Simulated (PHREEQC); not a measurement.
Part of a PHREEQC output (ion-association model, wateq4f.dat) (species under 1e-09 mol/kgw left out):

```
Initial solution 1.

-----------------------------Solution composition------------------------------

	Elements           Molality       Moles

	F                 2.270e-03   2.270e-03
	K                 1.700e-04   1.700e-04
	S(6)              1.300e-01   1.300e-01

----------------------------Description of solution----------------------------

                                       pH  =   0.914      Charge balance
                                       pe  =   4.000
                        Activity of water  =   0.995
                 Ionic strength (mol/kgw)  =   1.738e-01
                       Mass of water (kg)  =   1.000e+00
                 Total alkalinity (eq/kg)  =  -2.621e-01
                       Temperature (°C)  =  25.00
                  Electrical balance (eq)  =  -1.388e-17
 Percent error, 100*(Cat-|An|)/(Cat+|An|)  =  -0.00
                               Iterations  =  10
                                  Total H  = 1.112745e+02
                                  Total O  = 5.602622e+01

----------------------------Distribution of species----------------------------

                                               Log       Log       Log    mole V
   Species          Molality    Activity  Molality  Activity     Gamma  cm³/mol

   H+              1.518e-01   1.219e-01    -0.819    -0.914    -0.095      0.00
   H2O             5.551e+01   9.952e-01     1.744    -0.002     0.000     18.07
F             2.270e-03
   HF              2.225e-03   2.316e-03    -2.653    -2.635     0.017     (0)
   F-              1.764e-05   1.267e-05    -4.753    -4.897    -0.144     (0)
   H2F2            1.343e-05   1.398e-05    -4.872    -4.855     0.017     (0)
   HF2-            1.568e-07   1.126e-07    -6.805    -6.948    -0.144     (0)
K             1.700e-04
   K+              1.626e-04   1.175e-04    -3.789    -3.930    -0.141     (0)
   KSO4-           7.373e-06   5.564e-06    -5.132    -5.255    -0.122     (0)
S(6)          1.300e-01
   HSO4-           1.081e-01   7.985e-02    -0.966    -1.098    -0.132     (0)
   SO4-2           2.190e-02   6.739e-03    -1.660    -2.171    -0.512     (0)
   KSO4-           7.373e-06   5.564e-06    -5.132    -5.255    -0.122     (0)

------------------------------Saturation indices-------------------------------

  Phase               SI** log IAP   log K(298 K,   1 atm)

  H2(g)            -9.83    -12.98   -3.15  H2
  H2O(g)           -1.51     -0.00    1.51  H2O
  O2(g)           -63.54    -66.43   -2.89  O2

**For a gas, SI = log10(fugacity). Fugacity = pressure * phi / 1 atm.
  For ideal gases, phi = 1.
```

### Question
What share of the K does its main species hold, and what mean charge does dissolved K carry?

### Answer
K+ holds 96 % of the K; over all its species the charge per K is 0.91.

This is a speciation only: nothing precipitates in the calculation. Rows of some solids may be left out of the saturation table. The pe isn't typed and stays at its default of 4, so the indices of metals, sulfur and redox gases mean little.
